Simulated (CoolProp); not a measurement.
A single-stage vapour-compression cycle with the fluid: evaporating at 211.15 K (dew point), condensing at 254.15 K (bubble point), superheat 0 K, subcooling 2 K, compressor efficiency 0.85, no pressure losses. The same conditions are run with several fluids, on thermodynamics alone (safety and materials aside).

Values from CoolProp's reference Helmholtz-energy equation of state of each fluid (R152A: Outcalt 1996; R115: Lemmon 2016; ethane: Bücker 2006; dimethyl ether: Wu 2011; CHF3 (R23): Penoncello 2003; R134a: Tillner-Roth 1994).

| fluid | cooling COP | pressure ratio | discharge temperature (K) | refrigerating effect (kJ/kg) | volumetric capacity (kJ/m³) |
|---|---|---|---|---|---|
| R152A | … | … | … | … | 149 |
| R115 | 3.44 | … | 259.6 | … | 275 |
| ethane | 3.34 | 4.18 | 287.8 | 337 | 2200 |
| dimethyl ether | 3.63 | … | 300.3 | 415 | 157 |
| CHF3 (R23) | 3.30 | 5.06 | 296.6 | 166 | 2050 |
| R134a | 3.60 | 9.94 | 284.5 | … | 154 |

Task: Fill in the missing entries.

Result: 
- R152A, cooling COP: 3.61
- R152A, pressure ratio: 9.55
- R152A, discharge temperature (K): 302.3
- R152A, refrigerating effect (kJ/kg): 296
- R115, pressure ratio: 7.17
- R115, refrigerating effect (kJ/kg): 95.3
- dimethyl ether, pressure ratio: 9.04
- R134a, refrigerating effect (kJ/kg): 188
